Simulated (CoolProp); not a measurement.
A single-stage vapour-compression cycle with the fluid: evaporating at 278.15 K (dew point), condensing at 316.15 K (bubble point), superheat 0 K, subcooling 8 K, compressor efficiency 0.85, no pressure losses. The same conditions are run with several fluids, on thermodynamics alone (safety and materials aside).

Model: reference Helmholtz-energy equation of state of each fluid (n-perfluorobutane: Gao 2022; R236FA: Pan 2012; R11: Jacobsen 1992; isobutane: Bücker 2006; acetone: Lemmon 2006; CF3OCH3 (HFE-143m): Akasaka 2012), in CoolProp.

```csv
fluid,cooling COP,pressure ratio,discharge temperature (K),refrigerating effect (kJ/kg),volumetric capacity (kJ/m³)
n-perfluorobutane,4.98,3.44,316.1,61.1,890
R236FA,5.46,3.62,316.1,119,1090
R11,5.81,3.86,329.4,162,487
isobutane,5.54,3.08,316.2,277,1390
acetone,5.84,5.26,343.6,490,150
CF3OCH3 (HFE-143m),5.43,3.08,320.3,150,2220
```

The compression ends wet for: n-perfluorobutane; R236FA; isobutane.
